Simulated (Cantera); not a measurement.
Cantera run:

```python
import numpy as np
import cantera as ct

gas_names = """
    AL ALH ALO ALOH ALO2 ALO2H AL2 AL2O AL2O2 H HALO HO2 H2 H2O H2O2 O OH O2 O3
""".split()
cond_names = """
    AL(cr) AL(L) AL2O3(a) AL2O3(L) H2O(s) H2O(L)
""".split()


# ... load() reads the species with a 1 bar reference pressure and builds the phases ...
atoms = {
    'Al': {'AL': 1},
    'H2O': {'H': 2, 'O': 1},
    'H2': {'H': 2},
}
top_T = {}  # K; cautious upper limits of use, not melting points


# ... equilibrate(T, P, feed) seeds the gas with the atoms and calls Mixture.equilibrate('TP', solver="vcs", rtol=1e-11, max_steps=5000) ...
results = []
feed = {'Al': 1, 'H2O': 1.3, 'H2': 6.3}  # mol
for P in [10, 28, 77, 220, 600, 1700, 4600, 13000, 36000, 100000]:
    for T in [1325, 1425, 1525, 1625, 1725, 1825, 1925, 2025, 2125]:
        mix = equilibrate(T, P, feed)
        results.append((T, P, feed, dict(zip(mix.species_names, mix.species_moles))))

for T, P, feed, n in results:
    print(f"{T:7g} {P:10.4g}  " + (" + ".join(c for c in cond_names if n.get(c, 0) > 1e-12) or "gas only"))
```

Output:

```
   1325         10  AL(L) + AL2O3(a)
   1425         10  AL2O3(a)
   1525         10  AL2O3(a)
   1625         10  AL2O3(a)
   1725         10  AL2O3(a)
   1825         10  AL2O3(a)
   1925         10  AL2O3(a)
   2025         10  AL2O3(a)
   2125         10  AL2O3(a)
   1325         28  AL(L) + AL2O3(a)
   1425         28  AL2O3(a)
   1525         28  AL2O3(a)
   1625         28  AL2O3(a)
   1725         28  AL2O3(a)
   1825         28  AL2O3(a)
   1925         28  AL2O3(a)
   2025         28  AL2O3(a)
   2125         28  AL2O3(a)
   1325         77  AL(L) + AL2O3(a)
   1425         77  AL(L) + AL2O3(a)
   1525         77  AL2O3(a)
   1625         77  AL2O3(a)
   1725         77  AL2O3(a)
   1825         77  AL2O3(a)
   1925         77  AL2O3(a)
   2025         77  AL2O3(a)
   2125         77  AL2O3(a)
   1325        220  AL(L) + AL2O3(a)
   1425        220  AL(L) + AL2O3(a)
   1525        220  AL2O3(a)
   1625        220  AL2O3(a)
   1725        220  AL2O3(a)
   1825        220  AL2O3(a)
   1925        220  AL2O3(a)
   2025        220  AL2O3(a)
   2125        220  AL2O3(a)
   1325        600  AL(L) + AL2O3(a)
   1425        600  AL(L) + AL2O3(a)
   1525        600  AL(L) + AL2O3(a)
   1625        600  AL2O3(a)
   1725        600  AL2O3(a)
   1825        600  AL2O3(a)
   1925        600  AL2O3(a)
   2025        600  AL2O3(a)
   2125        600  AL2O3(a)
   1325       1700  AL(L) + AL2O3(a)
   1425       1700  AL(L) + AL2O3(a)
   1525       1700  AL(L) + AL2O3(a)
   1625       1700  AL(L) + AL2O3(a)
   1725       1700  AL2O3(a)
   1825       1700  AL2O3(a)
   1925       1700  AL2O3(a)
   2025       1700  AL2O3(a)
   2125       1700  AL2O3(a)
   1325       4600  AL(L) + AL2O3(a)
   1425       4600  AL(L) + AL2O3(a)
   1525       4600  AL(L) + AL2O3(a)
   1625       4600  AL(L) + AL2O3(a)
   1725       4600  AL2O3(a)
   1825       4600  AL2O3(a)
   1925       4600  AL2O3(a)
   2025       4600  AL2O3(a)
   2125       4600  AL2O3(a)
   1325    1.3e+04  AL(L) + AL2O3(a)
   1425    1.3e+04  AL(L) + AL2O3(a)
   1525    1.3e+04  AL(L) + AL2O3(a)
   1625    1.3e+04  AL(L) + AL2O3(a)
   1725    1.3e+04  AL(L) + AL2O3(a)
   1825    1.3e+04  AL2O3(a)
   1925    1.3e+04  AL2O3(a)
   2025    1.3e+04  AL2O3(a)
   2125    1.3e+04  AL2O3(a)
   1325    3.6e+04  AL(L) + AL2O3(a)
   1425    3.6e+04  AL(L) + AL2O3(a)
   1525    3.6e+04  AL(L) + AL2O3(a)
   1625    3.6e+04  AL(L) + AL2O3(a)
   1725    3.6e+04  AL(L) + AL2O3(a)
   1825    3.6e+04  AL(L) + AL2O3(a)
   1925    3.6e+04  AL2O3(a)
   2025    3.6e+04  AL2O3(a)
   2125    3.6e+04  AL2O3(a)
   1325      1e+05  AL(L) + AL2O3(a)
   1425      1e+05  AL(L) + AL2O3(a)
   1525      1e+05  AL(L) + AL2O3(a)
   1625      1e+05  AL(L) + AL2O3(a)
   1725      1e+05  AL(L) + AL2O3(a)
   1825      1e+05  AL(L) + AL2O3(a)
   1925      1e+05  AL(L) + AL2O3(a)
   2025      1e+05  AL2O3(a)
   2125      1e+05  AL2O3(a)
```

Cantera equilibrium calculation (NASA polynomials, part measured and part estimated; ideal gas, pure solids and liquids). Mutual solubility and eutectic melting of coexisting phases are not modelled. Gases not in the tables: Al(OH)3.
